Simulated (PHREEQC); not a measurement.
0.18 mol of Pyrite (FeS2) reacts with 1 kg of water holding 12 mmol/kgw Na2SO4 and 5 mmol/kgw NaOH at 25 °C by the database's rate law, with log area 0.7 (m² per mol), exponents 0.67, 0.5 (O2) and -0.11 (H+). Oxygen alone is held at its pressure in air (log pO2 = -0.68). No CO2 enters from the air. Precipitation was switched off in this run.

The numbers come from PHREEQC with the ion-association model, phreeqc.dat.

```csv
time (s),pH,dissolved Fe (mol/kgw),dissolved S (mol/kgw)
20000,11.60,3.53e-5,0.0121
31700,[?],5.58e-5,0.0121
50200,11.57,8.83e-5,0.0122
79600,11.55,[?],[?]
126000,11.50,0.000220,0.0124
200000,[?],0.000346,0.0127
317000,11.28,0.000539,0.0131
796000,8.67,0.00116,0.0143
1260000,6.86,0.00145,0.0149
2000000,4.70,0.00175,0.0155
3170000,4.15,0.00208,0.0162
5020000,3.86,0.00255,0.0171
7960000,3.60,0.00324,0.0185
1.26e7,3.34,0.00427,0.0205
2.00e7,3.05,0.00578,0.0236
```

Task: Some entries are withheld; supply them.

Result: 
- 31700, pH: 11.59
- 79600, dissolved Fe (mol/kgw): 0.000140
- 79600, dissolved S (mol/kgw): 0.0123
- 200000, pH: 11.43

Along this series the solution becomes supersaturated in solids that the run did not let form, among them Goethite. Species that the database lacks are ignored.
